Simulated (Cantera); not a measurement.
A perfectly stirred reactor is fed with C₂H₄ : O₂ : N₂ = 1 : 3.9 : 14.6 (molar parts), at 3.16 atm; it is adiabatic with a 325 K inlet, and is followed from long to short residence time, starting on the burning branch (τ in s: 0.031, 0.016, 0.0079, 0.004, 0.002, 0.001, 0.00052, 0.00027, 0.00013, 6.8e-05, 3.5e-05).

Computed with Cantera and GRI-Mech 3.0 (53 species, 325 reactions). GRI-Mech 3.0 was tuned for natural gas; its chemistry of ethylene as a main component is partial and can be far from experiment.

Task: What does this change do: pressure from 3.16 atm to 0.770 atm?

Result: 
```tsv
quantity	before	after
blow-out, bracketed by the residence times tried	burning at 35.0 µs, the shortest tried	burning at 68.0 µs, out at 35.0 µs
x(C₂H₄) at τ = 31.0 ms	2.78e-6	4.93e-6
x(O₂) at τ = 31.0 ms	0.0460	0.0474
x(H₂O) at τ = 31.0 ms	0.101	0.0985
x(CO₂) at τ = 31.0 ms	0.101	0.0964
x(HCO) at τ = 31.0 ms	1.35e-8	6.62e-8
x(C₂H₄) at τ = 1.00 ms	3.19e-5	5.12e-5
x(O₂) at τ = 1.00 ms	0.0491	0.0543
x(H₂O) at τ = 1.00 ms	0.0974	0.0897
x(CO₂) at τ = 1.00 ms	0.0931	0.0799
x(HCO) at τ = 1.00 ms	5.43e-7	2.56e-6
```

Task: What does this change do: N2 14.6 to 20 parts?

Result: 
```tsv
quantity	before	after
blow-out, bracketed by the residence times tried	burning at 35.0 µs, the shortest tried	burning at 0.130 ms, out at 68.0 µs
x(C₂H₄) at τ = 31.0 ms	2.78e-6	7.68e-6
x(O₂) at τ = 31.0 ms	0.0460	0.0363
x(H₂O) at τ = 31.0 ms	0.101	0.0796
x(CO₂) at τ = 31.0 ms	0.101	0.0794
x(HCO) at τ = 31.0 ms	1.35e-8	1.60e-8
x(C₂H₄) at τ = 1.00 ms	3.19e-5	6.15e-5
x(O₂) at τ = 1.00 ms	0.0491	0.0391
x(H₂O) at τ = 1.00 ms	0.0974	0.0773
x(CO₂) at τ = 1.00 ms	0.0931	0.0732
x(HCO) at τ = 1.00 ms	5.43e-7	7.21e-7
```
